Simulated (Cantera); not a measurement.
What does this Cantera script print?

```python
import numpy as np
import cantera as ct

gas_names = """
    C CCL CCL2 CCL3 CCL4 CH CHCL CHCL3 CH2 CH2CL2 CH3 CH3CL CH4 C2 C2CL2 C2CL4 C2CL6 C2H C2HCL
    C2H2,acetylene C2H2,vinylidene C2H3,vinyl C2H4 C2H5 C2H6 C3 C3H3,propargyl C3H4,allene C3H4,propyne
    C3H4,cyclo- C3H5,allyl C3H6,propylene C3H6,cyclo- C3H7,n-propyl C3H7,i-propyl C3H8 C4 C4H2
    C4H4,1,3-cyclo- C4H6,butadiene C4H6,2-butyne C4H6,cyclo- C4H8,1-butene C4H8,cis2-buten
    C4H8,tr2-butene C4H8,isobutene C4H8,cyclo- C4H9,n-butyl C4H9,i-butyl C4H9,s-butyl C4H9,t-butyl
    C4H10,isobutane C4H10,n-butane C5 C5H6,1,3cyclo- C5H8,cyclo- C5H10,1-pentene C5H10,cyclo-
    C5H11,pentyl C5H11,t-pentyl C5H12,n-pentane C5H12,i-pentane CH3C(CH3)2CH3 C6H2 C6H5,phenyl C6H6
    C6H10,cyclo- C6H12,1-hexene C6H12,cyclo- C6H13,n-hexyl C7H7,benzyl C7H8 C7H14,1-heptene
    C7H15,n-heptyl C7H16,n-heptane C8H8,styrene C8H10,ethylbenz C8H16,1-octene C8H17,n-octyl
    C8H18,isooctane C8H18,n-octane C9H19,n-nonyl C10H8,naphthale C10H21,n-decyl C12H9,o-bipheny
    C12H10,bipheny CL CL2 H HCL H2 Si SiC SiC2 SiC4H12 SiCL SiCL2 SiCL3 SiCL4 SiH SiHCL3 SiH2 SiH2CL2
    SiH3 SiH3CL SiH4 Si2 Si2C Si3
""".split()
cond_names = """
    C(gr) C6H6(L) C7H8(L) C8H18(L),n-octa Si(cr) Si(L) SiC(b)
""".split()


def load(file, names, dense=False):
    # The tables refer to 1 bar. Condensed volumes are neglected.
    table = {s.name: s for s in ct.Species.list_from_file(file)}
    out = []
    for n in names:
        d = dict(table[n].input_data)
        d["thermo"] = dict(d["thermo"], **{"reference-pressure": 1e5})
        if dense:
            d["equation-of-state"] = {"model": "constant-volume", "density": "1e6 g/cm^3"}
        out.append(ct.Species.from_dict(d))
    return out


gas = ct.Solution(thermo="ideal-gas", species=load("nasa_gas.yaml", gas_names))
cond = {s.name: ct.Solution(thermo="fixed-stoichiometry", species=[s], name=s.name)
        for s in load("nasa_condensed.yaml", cond_names, dense=True)}
atoms = {
    'CCl4': {'C': 1, 'CL': 4},
    'Si': {'Si': 1},
    'H2': {'H': 2},
}
top_T = {'C(gr)': 4500, 'SiC(b)': 3050}  # K; cautious upper limits of use, not melting points


def equilibrate(T, P, feed):
    n = {}
    for name, mol in feed.items():
        for a, k in atoms[name].items():
            n[a] = n.get(a, 0.0) + k * mol
    gas.TPX = T, P, n
    mass = sum(n.values()) * gas.mean_molecular_weight
    gas.equilibrate("TP")
    valid = [c for c in cond.values() if c.min_temp <= T <= top_T.get(c.name, c.max_temp)]
    mix = ct.Mixture([(gas, mass / gas.mean_molecular_weight)] + [(c, 0.0) for c in valid])
    mix.T, mix.P = T, P
    mix.equilibrate("TP", solver="vcs", rtol=1e-11, max_steps=5000)
    return mix


results = []
T = 1025  # K
P = 5700  # Pa
for m in [0.41, 0.88, 1.4, 1.8, 2.3, 2.8, 3.2, 3.7, 4.2, 4.7, 5.1, 5.6, 6.1]:
    feed = {'CCl4': 1, 'Si': 0.014, 'H2': m}  # mol
    mix = equilibrate(T, P, feed)
    results.append((T, P, feed, dict(zip(mix.species_names, mix.species_moles))))
    x = sorted(zip(gas.X, gas.species_names), reverse=True)
    print(f"T = {T:g} K  P = {P:g} Pa  n(H2) = {m:g} mol  gas = {mix.phase_moles(0):.4g} mol")
    print("   x: " + "  ".join(f"{s} {v:.3e}" for v, s in x if v > 0.001))
    print("   condensed (mol): " + ("  ".join(f"{mix.phase(i).name} {mix.phase_moles(i):.4g}"
          for i in range(1, mix.n_phases) if mix.phase_moles(i) > 1e-12) or "none"))
```

It prints:

```
T = 1025 K  P = 5700 Pa  n(H2) = 0.41 mol  gas = 2.398 mol
   x: CL2 6.502e-01  HCL 3.420e-01  SiCL4 5.838e-03  CL 1.890e-03
   condensed (mol): C(gr) 0.9997
T = 1025 K  P = 5700 Pa  n(H2) = 0.88 mol  gas = 2.868 mol
   x: HCL 6.137e-01  CL2 3.800e-01  SiCL4 4.882e-03  CL 1.444e-03
   condensed (mol): C(gr) 0.9999
T = 1025 K  P = 5700 Pa  n(H2) = 1.4 mol  gas = 3.388 mol
   x: HCL 8.265e-01  CL2 1.684e-01  SiCL4 4.133e-03
   condensed (mol): C(gr) 1
T = 1025 K  P = 5700 Pa  n(H2) = 1.8 mol  gas = 3.787 mol
   x: HCL 9.506e-01  CL2 4.517e-02  SiCL4 3.697e-03
   condensed (mol): C(gr) 1
T = 1025 K  P = 5700 Pa  n(H2) = 2.3 mol  gas = 4.286 mol
   x: HCL 9.202e-01  H2 7.648e-02  SiCL4 3.263e-03
   condensed (mol): C(gr) 0.9999
T = 1025 K  P = 5700 Pa  n(H2) = 2.8 mol  gas = 4.785 mol
   x: HCL 8.242e-01  H2 1.728e-01  SiCL4 2.919e-03
   condensed (mol): C(gr) 0.9994
T = 1025 K  P = 5700 Pa  n(H2) = 3.2 mol  gas = 5.185 mol
   x: HCL 7.607e-01  H2 2.364e-01  SiCL4 2.692e-03
   condensed (mol): C(gr) 0.9988
T = 1025 K  P = 5700 Pa  n(H2) = 3.7 mol  gas = 5.684 mol
   x: HCL 6.939e-01  H2 3.032e-01  SiCL4 2.452e-03
   condensed (mol): C(gr) 0.9978
T = 1025 K  P = 5700 Pa  n(H2) = 4.2 mol  gas = 6.183 mol
   x: HCL 6.379e-01  H2 3.593e-01  SiCL4 2.252e-03
   condensed (mol): C(gr) 0.9967
T = 1025 K  P = 5700 Pa  n(H2) = 4.7 mol  gas = 6.681 mol
   x: HCL 5.903e-01  H2 4.069e-01  SiCL4 2.081e-03
   condensed (mol): C(gr) 0.9954
T = 1025 K  P = 5700 Pa  n(H2) = 5.1 mol  gas = 7.08 mol
   x: HCL 5.571e-01  H2 4.402e-01  SiCL4 1.962e-03
   condensed (mol): C(gr) 0.9943
T = 1025 K  P = 5700 Pa  n(H2) = 5.6 mol  gas = 7.579 mol
   x: HCL 5.204e-01  H2 4.768e-01  SiCL4 1.831e-03
   condensed (mol): C(gr) 0.9928
T = 1025 K  P = 5700 Pa  n(H2) = 6.1 mol  gas = 8.077 mol
   x: H2 5.089e-01  HCL 4.883e-01  SiCL4 1.716e-03  CH4 1.085e-03
   condensed (mol): C(gr) 0.9912
```

Cantera equilibrium calculation (NASA polynomials, part measured and part estimated; ideal gas, pure solids and liquids). Gases not in the tables: chlorinated aromatics.
